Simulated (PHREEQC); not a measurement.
Part of a PHREEQC output (ion-association model, phreeqc.dat) (species under 1e-09 mol/kgw left out):

```
Initial solution 1.

-----------------------------Solution composition------------------------------

	Elements           Molality       Moles

	Ca                2.700e-04   2.700e-04
	Cl                2.390e-03   2.390e-03
	K                 3.990e-03   3.990e-03
	Mg                4.640e-05   4.640e-05
	Na                2.560e-03   2.560e-03
	O(0)              1.540e-05   1.540e-05
	S(6)              2.460e-03   2.460e-03

----------------------------Description of solution----------------------------

                                       pH  =   4.040
                                       pe  =  10.500
    Specific Conductance (µS/cm,  25°C)  = 946
                        Density (g/cm³)  =   0.99748
                               Volume (L)  =   1.00307
                        Activity of water  =   1.000
                 Ionic strength (mol/kgw)  =   9.717e-03
                       Mass of water (kg)  =   1.000e+00
                 Total alkalinity (eq/kg)  =  -1.151e-04
                       Temperature (°C)  =  25.00
                  Electrical balance (eq)  =  -1.207e-05
 Percent error, 100*(Cat-|An|)/(Cat+|An|)  =  -0.08
                               Iterations  =   3
                                  Total H  = 1.110125e+02
                                  Total O  = 5.551607e+01

---------------------------------Redox couples---------------------------------

	Redox couple             pe  Eh (volts)

	O(-2)/O(0)          16.2019      0.9584

----------------------------Distribution of species----------------------------

                                               Log       Log       Log    mole V
   Species          Molality    Activity  Molality  Activity     Gamma  cm³/mol

   H+              9.975e-05   9.120e-05    -4.001    -4.040    -0.039      0.00
   H2O             5.551e+01   9.998e-01     1.744    -0.000     0.000     18.07
Ca            2.700e-04
   Ca+2            2.275e-04   1.533e-04    -3.643    -3.815    -0.171    -17.93
   CaSO4           4.250e-05   4.259e-05    -4.372    -4.371     0.001      7.50
   CaHSO4+         2.827e-08   2.553e-08    -7.549    -7.593    -0.044     (0)
Cl            2.390e-03
   Cl-             2.390e-03   2.156e-03    -2.622    -2.666    -0.045     18.14
K             3.990e-03
   K+              3.947e-03   3.558e-03    -2.404    -2.449    -0.045      9.07
   KSO4-           4.312e-05   3.907e-05    -4.365    -4.408    -0.043     34.17
Mg            4.640e-05
   Mg+2            3.718e-05   2.521e-05    -4.430    -4.598    -0.169    -21.62
   MgSO4           9.215e-06   9.236e-06    -5.035    -5.035     0.001      5.84
Na            2.560e-03
   Na+             2.540e-03   2.297e-03    -2.595    -2.639    -0.044     -1.38
   NaSO4-          1.986e-05   1.799e-05    -4.702    -4.745    -0.043     14.31
O(0)          1.540e-05
   O2              7.700e-06   7.717e-06    -5.114    -5.113     0.001     30.40
S(6)          2.460e-03
   SO4-2           2.330e-03   1.563e-03    -2.633    -2.806    -0.173     14.76
   KSO4-           4.312e-05   3.907e-05    -4.365    -4.408    -0.043     34.17
   CaSO4           4.250e-05   4.259e-05    -4.372    -4.371     0.001      7.50
   NaSO4-          1.986e-05   1.799e-05    -4.702    -4.745    -0.043     14.31
   HSO4-           1.534e-05   1.386e-05    -4.814    -4.858    -0.044     40.34
   MgSO4           9.215e-06   9.236e-06    -5.035    -5.035     0.001      5.84
   CaHSO4+         2.827e-08   2.553e-08    -7.549    -7.593    -0.044     (0)

------------------------------Saturation indices-------------------------------

  Phase               SI** log IAP   log K(298 K,   1 atm)

  Gypsum           -2.04     -6.62   -4.58  CaSO4:2H2O
  H2(g)           -29.13    -32.23   -3.10  H2
  H2O(g)           -1.50     -0.00    1.50  H2O
  Halite           -6.88     -5.31    1.57  NaCl
  O2(g)            -2.22     -5.11   -2.89  O2
  Sylvite          -6.02     -5.12    0.90  KCl

**For a gas, SI = log10(fugacity). Fugacity = pressure * phi / 1 atm.
  For ideal gases, phi = 1.
```

What share of the S does its main species hold, and what mean charge does dissolved S carry?

SO4-2 holds 95 % of the S; over all its species the charge per S is -1.93.

Precipitation was switched off in this run. Rows of some solids may be left out of the saturation table.
